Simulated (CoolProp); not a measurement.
A single-stage vapour-compression cycle with the fluid: evaporating at 240.15 K (dew point), condensing at 300.15 K (bubble point), superheat 5 K, subcooling 5 K, compressor efficiency 0.9, no pressure losses. The same conditions are run with several fluids, on thermodynamics alone (safety and materials aside).

The numbers come from the reference Helmholtz-energy equation of state of each fluid (R134a: Tillner-Roth 1994; R410A: Lemmon 2003; chlorine: Thol 2021; fluoroethane (R161): Wu 2012; R1234ze(E): Thol 2016; R507A: Lemmon 2003) in CoolProp. Blends and air are pseudo-pure fits.

Problem. Rank R134a, R410A, chlorine, fluoroethane (R161), R1234ze(E), R507A by cooling COP, highest first.

Solution. fluoroethane (R161) (2.89), chlorine (2.86), R134a (2.84), R1234ze(E) (2.81), R410A (2.72), R507A (2.62)

```json
[
 {"fluid": "R134a", "pressure ratio": "9.67", "discharge temperature (K)": "322.4", "refrigerating effect (kJ/kg)": "152", "volumetric capacity (kJ/m³)": "574"},
 {"fluid": "R410A", "pressure ratio": "7.35", "discharge temperature (K)": "343.5", "refrigerating effect (kJ/kg)": "178", "volumetric capacity (kJ/m³)": "1620"},
 {"fluid": "chlorine", "pressure ratio": "7.75", "discharge temperature (K)": "421.6", "refrigerating effect (kJ/kg)": "236", "volumetric capacity (kJ/m³)": "890"},
 {"fluid": "fluoroethane (R161)", "pressure ratio": "7.85", "discharge temperature (K)": "344.4", "refrigerating effect (kJ/kg)": "309", "volumetric capacity (kJ/m³)": "942"},
 {"fluid": "R1234ze(E)", "pressure ratio": "10.0", "discharge temperature (K)": "311.4", "refrigerating effect (kJ/kg)": "135", "volumetric capacity (kJ/m³)": "409"},
 {"fluid": "R507A", "pressure ratio": "7.19", "discharge temperature (K)": "316.7", "refrigerating effect (kJ/kg)": "117", "volumetric capacity (kJ/m³)": "1140"}
]
```
